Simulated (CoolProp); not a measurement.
A simple Rankine cycle with R1234ze(E): condensing at 314.15 K, boiler at 2.71 MPa, turbine inlet 382.6 K, turbine efficiency 0.6, pump efficiency 0.7, no recuperator. Each further row changes one setting.

Values from CoolProp's reference Helmholtz-energy equation of state, Thol 2016.

```csv
case,thermal efficiency (%),net work (kJ/kg),heat in (kJ/kg),turbine exit temperature (K),volume ratio over the turbine
as stated,6.3,12.4,195,341.9,4.06
turbine inlet 402.6 K,6.5,14.4,223,366.5,3.81
condensing temperature 306.15 K,7.3,15.0,207,336.8,5.12
boiler pressure 1.9 MPa,5.0,10.4,210,358.2,2.57
turbine efficiency 0.5,5.1,9.91,195,344.3,4.11
```
